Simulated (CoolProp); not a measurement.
The fluid at 370.54 K and 9.93 MPa is throttled through a valve to 6.6 MPa with no heat exchange. The same conditions are run with several fluids, on thermodynamics alone (safety and materials aside).

Model: reference Helmholtz-energy equation of state of each fluid (CH3F (R41): Lemmon 2006; R125: Lemmon 2005; CHF3 (R23): Penoncello 2003; C3F8 (R218): Lemmon 2006; oxygen: Schmidt 1985), in CoolProp.

Problem. Rank CH3F (R41), R125, CHF3 (R23), C3F8 (R218), oxygen by temperature change (K), highest first.

Solution. C3F8 (R218) (-3.2), oxygen (-4.7), R125 (-7.8), CHF3 (R23) (-19.9), CH3F (R41) (-25.7)

```tsv
fluid	final density (kg/m³)
CH3F (R41)	131
R125	749
CHF3 (R23)	232
C3F8 (R218)	990
oxygen	69.8
```

Above 300 K oxygen's equation is extrapolated.
